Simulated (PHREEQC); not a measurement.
**Reverse-osmosis permeate (model solution)**

Synthetic water in mg/kgw, 25 °C, pH 6.85, pe 9.4:

```json
[
 {"constituent": "Na", "mg/kgw": "15.4"},
 {"constituent": "K", "mg/kgw": "14.4"},
 {"constituent": "Ca", "mg/kgw": "32.1"},
 {"constituent": "Mg", "mg/kgw": "3.87"},
 {"constituent": "Cl", "mg/kgw": "1.9"},
 {"constituent": "S(6) as SO4", "mg/kgw": "26.6"},
 {"constituent": "Alkalinity as HCO3", "mg/kgw": "142"},
 {"constituent": "Ba", "mg/kgw": "8.25"},
 {"constituent": "Ni", "mg/kgw": "0.747"}
]
```

Valence states are taken as typed.

The numbers come from PHREEQC with the ion-association model, wateq4f.dat.

Precipitation was switched off in this run.

Question: Predict the charge-balance error.

Answer: charge-balance error 2.9 %.

Question: In which forms is S present?

Answer: SO4-2 89 %, CaSO4 7.8 %, MgSO4 1.8 %, BaSO4 1.4 % of the S.

Saturation is exceeded, for instance for Barite; the values hold only as long as no solid forms. Species that the database lacks are ignored. The database's nickel carbonate constants are estimates that later reviews lower a good deal.
